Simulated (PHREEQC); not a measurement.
Part of a PHREEQC output (ion-association model, phreeqc.dat) (species under 1e-09 mol/kgw left out):

```
Initial solution 1.

-----------------------------Solution composition------------------------------

	Elements           Molality       Moles

	Ca                3.872e-03   3.872e-03
	Cl                6.128e-04   6.128e-04
	F                 1.892e-06   1.892e-06
	K                 1.823e-03   1.823e-03
	Mg                2.224e-06   2.224e-06
	Mn(2)             7.581e-05   7.581e-05
	Na                5.991e-03   5.991e-03  Charge balance
	S(6)              8.202e-03   8.202e-03

----------------------------Description of solution----------------------------

                                       pH  =   3.200
                                       pe  =  10.500
    Specific Conductance (µS/cm,  60°C)  = 3347
                        Density (g/cm³)  =   0.98423
                               Volume (L)  =   1.01722
                        Activity of water  =   1.000
                 Ionic strength (mol/kgw)  =   2.292e-02
                       Mass of water (kg)  =   1.000e+00
                 Total alkalinity (eq/kg)  =  -1.305e-03
                       Temperature (°C)  =  60.00
                  Electrical balance (eq)  =   1.629e-10
 Percent error, 100*(Cat-|An|)/(Cat+|An|)  =   0.00
                               Iterations  =   8
                                  Total H  = 1.110137e+02
                                  Total O  = 5.553902e+01

----------------------------Distribution of species----------------------------

                                               Log       Log       Log    mole V
   Species          Molality    Activity  Molality  Activity     Gamma  cm³/mol

   H+              7.191e-04   6.310e-04    -3.143    -3.200    -0.057      0.00
   H2O             5.551e+01   9.997e-01     1.744    -0.000     0.000     18.32
Ca            3.872e-03
   Ca+2            2.723e-03   1.496e-03    -2.565    -2.825    -0.260    -17.89
   CaSO4           1.139e-03   1.145e-03    -2.944    -2.941     0.002      8.37
   CaHSO4+         1.034e-05   8.837e-06    -4.986    -5.054    -0.068     (0)
Cl            6.128e-04
   Cl-             6.127e-04   5.222e-04    -3.213    -3.282    -0.069     18.21
   MnCl+           6.498e-08   5.583e-08    -7.187    -7.253    -0.066      1.17
F             1.892e-06
   HF              1.153e-06   1.160e-06    -5.938    -5.936     0.002     13.56
   F-              7.364e-07   6.264e-07    -6.133    -6.203    -0.070     -1.64
   NaF             1.805e-09   1.815e-09    -8.743    -8.741     0.002      8.15
K             1.823e-03
   K+              1.752e-03   1.491e-03    -2.757    -2.826    -0.070      9.86
   KSO4-           7.147e-05   6.155e-05    -4.146    -4.211    -0.065     34.41
Mg            2.224e-06
   Mg+2            1.117e-06   6.226e-07    -5.952    -6.206    -0.254    -22.72
   MgSO4           1.106e-06   1.112e-06    -5.956    -5.954     0.002      6.72
Mn(2)         7.581e-05
   Mn+2            4.705e-05   2.624e-05    -4.327    -4.581    -0.254    -19.49
   MnSO4           2.869e-05   2.885e-05    -4.542    -4.540     0.002     12.23
   MnCl+           6.498e-08   5.583e-08    -7.187    -7.253    -0.066      1.17
Na            5.991e-03
   Na+             5.870e-03   5.035e-03    -2.231    -2.298    -0.067     -0.11
   NaSO4-          1.215e-04   1.047e-04    -3.915    -3.980    -0.065     12.59
   NaF             1.805e-09   1.815e-09    -8.743    -8.741     0.002      8.15
S(6)          8.202e-03
   SO4-2           6.256e-03   3.401e-03    -2.204    -2.468    -0.265     16.62
   CaSO4           1.139e-03   1.145e-03    -2.944    -2.941     0.002      8.37
   HSO4-           5.745e-04   4.912e-04    -3.241    -3.309    -0.068     41.53
   NaSO4-          1.215e-04   1.047e-04    -3.915    -3.980    -0.065     12.59
   KSO4-           7.147e-05   6.155e-05    -4.146    -4.211    -0.065     34.41
   MnSO4           2.869e-05   2.885e-05    -4.542    -4.540     0.002     12.23
   CaHSO4+         1.034e-05   8.837e-06    -4.986    -5.054    -0.068     (0)
   MgSO4           1.106e-06   1.112e-06    -5.956    -5.954     0.002      6.72

------------------------------Saturation indices-------------------------------

  Phase               SI** log IAP   log K(333 K,   1 atm)

  Fluorite         -4.93    -15.23  -10.30  CaF2
  Gypsum           -0.64     -5.29   -4.65  CaSO4:2H2O
  H2(g)           -27.55    -30.69   -3.14  H2
  H2O(g)           -0.71     -0.00    0.71  H2O
  Halite           -7.18     -5.58    1.60  NaCl
  Hausmannite     -20.42     32.86   53.28  Mn3O4
  Manganite        -9.82     15.52   25.34  MnOOH
  O2(g)           -17.84    -20.90   -3.06  O2
  Pyrochroite     -13.38      1.82   15.20  Mn(OH)2
  Pyrolusite       -7.15     29.22   36.37  MnO2:H2O
  Sylvite          -7.17     -6.11    1.06  KCl

**For a gas, SI = log10(fugacity). Fugacity = pressure * phi / 1 atm.
  For ideal gases, phi = 1.
```

Question: What share of the K does its main species hold, and what mean charge does dissolved K carry?

Answer: K+ holds 96 % of the K; over all its species the charge per K is 0.92.

Precipitation was switched off in this run. Complexes and solids missing from the database can't appear. At this temperature some constants are extrapolated from 25 °C, and those without enthalpy data are left unchanged. Rows of some solids may be left out of the saturation table. Solids whose constants lack an enthalpy keep their 25 °C log K in the table.
